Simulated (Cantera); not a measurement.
Mixture: 3.33 % C₂H₄, 20.3 % O₂, 76.4 % N₂, equivalence ratio 0.49, at 3.90 bar, adiabatic and at constant pressure. Ignition delay is the time to a rise of 400 K.

Cantera simulation using GRI-Mech 3.0 (53 species, 325 reactions); the numbers are that mechanism's predictions, not measurements. GRI-Mech 3.0 was tuned for natural gas; its chemistry of ethylene as a main component is partial and can be far from experiment.

**Question.** Predict: delay at 1125 K; delay at 1175 K; delay at 1225 K; delay at 1275 K; delay at 1325 K; delay at 1375 K; delay at 1425 K; apparent activation energy between 1325 and 1425 K.

**Answer.** 
```json
{
  "delay at 1125 K": "4.37 ms",
  "delay at 1175 K": "1.13 ms",
  "delay at 1225 K": "0.323 ms",
  "delay at 1275 K": "0.106 ms",
  "delay at 1325 K": "49.5 µs",
  "delay at 1375 K": "30.0 µs",
  "delay at 1425 K": "20.6 µs",
  "apparent activation energy between 1325 and 1425 K": "140 kJ/mol"
}
```
